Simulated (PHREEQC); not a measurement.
PHREEQC input (ion-association model, phreeqc.dat):

```
SOLUTION 1
  temp 25
  units mmol/kgw
  pH 7 charge
  Br 24
  Zn 12
  Cl 2.91
  Fe(3) 0.97
END
```

Output (species under 1e-08 mol/kgw left out):

```
Initial solution 1.

-----------------------------Solution composition------------------------------

	Elements           Molality       Moles

	Br                2.400e-02   2.400e-02
	Cl                2.910e-03   2.910e-03
	Fe(3)             9.700e-04   9.700e-04
	Zn                1.200e-02   1.200e-02

----------------------------Description of solution----------------------------

                                       pH  =   3.079      Charge balance
                                       pe  =   4.000
    Specific Conductance (µS/cm,  25°C)  = 3075
                        Density (g/cm³)  =   0.99957
                               Volume (L)  =   1.00331
                        Activity of water  =   0.999
                 Ionic strength (mol/kgw)  =   4.006e-02
                       Mass of water (kg)  =   1.000e+00
                 Total alkalinity (eq/kg)  =  -1.940e-03
                       Temperature (°C)  =  25.00
                  Electrical balance (eq)  =  -6.223e-16
 Percent error, 100*(Cat-|An|)/(Cat+|An|)  =  -0.00
                               Iterations  =  10
                                  Total H  = 1.110144e+02
                                  Total O  = 5.550718e+01

----------------------------Distribution of species----------------------------

                                               Log       Log       Log    mole V
   Species          Molality    Activity  Molality  Activity     Gamma  cm³/mol

   H+              9.654e-04   8.328e-04    -3.015    -3.079    -0.064      0.00
   H2O             5.551e+01   9.993e-01     1.744    -0.000     0.000     18.07
Br            2.400e-02
   Br-             2.396e-02   1.969e-02    -1.620    -1.706    -0.085     24.71
   ZnBr+           3.649e-05   3.042e-05    -4.438    -4.517    -0.079     (0)
   ZnBr2           2.363e-07   2.385e-07    -6.627    -6.623     0.004     (0)
Cl            2.910e-03
   Cl-             2.859e-03   2.369e-03    -2.544    -2.625    -0.082     18.23
   ZnCl+           4.511e-05   3.745e-05    -4.346    -4.427    -0.081    -13.92
   FeCl+2          5.430e-06   2.676e-06    -5.265    -5.572    -0.307     (0)
   ZnCl2           9.203e-08   9.288e-08    -7.036    -7.032     0.004    102.03
   FeCl2+          3.380e-08   2.832e-08    -7.471    -7.548    -0.077     (0)
Fe(3)         9.700e-04
   FeOH+2          5.881e-04   2.898e-04    -3.231    -3.538    -0.307     (0)
   Fe+3            1.413e-04   3.741e-05    -3.850    -4.427    -0.577     (0)
   Fe(OH)2+        1.370e-04   1.152e-04    -3.863    -3.939    -0.075     (0)
   Fe2(OH)2+4      4.141e-05   2.261e-06    -4.383    -5.646    -1.263     (0)
   FeCl+2          5.430e-06   2.676e-06    -5.265    -5.572    -0.307     (0)
   Fe3(OH)4+5      5.113e-06   5.440e-08    -5.291    -7.264    -1.973     (0)
   FeCl2+          3.380e-08   2.832e-08    -7.471    -7.548    -0.077     (0)
   Fe(OH)3         1.764e-08   1.780e-08    -7.754    -7.750     0.004     (0)
Zn            1.200e-02
   Zn+2            1.192e-02   5.874e-03    -1.924    -2.231    -0.307    -24.90
   ZnCl+           4.511e-05   3.745e-05    -4.346    -4.427    -0.081    -13.92
   ZnBr+           3.649e-05   3.042e-05    -4.438    -4.517    -0.079     (0)
   ZnBr2           2.363e-07   2.385e-07    -6.627    -6.623     0.004     (0)
   ZnCl2           9.203e-08   9.288e-08    -7.036    -7.032     0.004    102.03

------------------------------Saturation indices-------------------------------

  Phase               SI** log IAP   log K(298 K,   1 atm)

  Fe(OH)3(a)       -0.08      4.81    4.89  Fe(OH)3
  Goethite          5.81      4.81   -1.00  FeOOH
  H2(g)           -14.21    -17.31   -3.10  H2
  H2O(g)           -1.50     -0.00    1.50  H2O
  Hematite         13.63      9.62   -4.01  Fe2O3
  O2(g)           -54.87    -57.76   -2.89  O2
  Zn(OH)2(e)       -7.57      3.93   11.50  Zn(OH)2

**For a gas, SI = log10(fugacity). Fugacity = pressure * phi / 1 atm.
  For ideal gases, phi = 1.
```

Precipitation was switched off in this run. Examples of supersaturated solids here: Hematite (slow to form), Goethite (slow to form). Others may be too. Rows of some solids may be left out of the saturation table. The pe isn't typed and stays at its default of 4, so the indices of metals, sulfur and redox gases mean little. The printed conductance leaves out ions that have no diffusion coefficient in the database.
